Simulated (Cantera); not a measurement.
**Reactions in the system Cr-H-N-O**

Cantera with NASA thermochemical tables; ideal gases at 1 bar, condensed phases pure. Values are per mole of reaction as written; species without (g) are pure solids or liquids, kept so even where they would boil at 1 bar.

3 N2O(g) + 6 CrO3(g) ⇌ 6 CrN + 7 O3(g)

```
T (K)  ΔH° (kJ)  ΔS° (J/K)  ΔG° (kJ)  log10 K
-----  --------  ---------  --------  -------
300      1801.5     -360.1    1909.6  -332.48
800      1842.4     -276.0    2063.2  -134.71
875      1847.6     -269.7    2083.6  -124.38
950      1852.8     -264.0    2103.6  -115.66
1025     1858.1     -258.7    2123.2  -108.20
1100     1863.2     -253.8    2142.5  -101.73
1175     1868.2     -249.4    2161.3   -96.08
1250     1873.3     -245.3    2179.9   -91.09
1325     1878.5     -241.3    2198.1   -86.65
1400     1884.0     -237.2    2216.1   -82.68
```

Cr2N + 3 OH(g) ⇌ 3 H(g) + N(g) + Cr2O3

| T (K) | ΔH° (kJ) | ΔS° (J/K) | ΔG° (kJ) | log10 K |
|---|---|---|---|---|
| 300 | -0.8 | -38.6 | 10.7 | -1.87 |
| 800 | 17.0 | -2.9 | 19.3 | -1.26 |
| 875 | 19.4 | -0.1 | 19.4 | -1.16 |
| 950 | 21.6 | 2.4 | 19.3 | -1.06 |
| 1025 | 23.7 | 4.5 | 19.1 | -0.97 |
| 1100 | 25.6 | 6.3 | 18.7 | -0.89 |
| 1175 | 27.4 | 7.9 | 18.1 | -0.81 |
| 1250 | 28.9 | 9.2 | 17.5 | -0.73 |
| 1325 | 30.3 | 10.3 | 16.8 | -0.66 |
| 1400 | 31.6 | 11.2 | 16.0 | -0.60 |
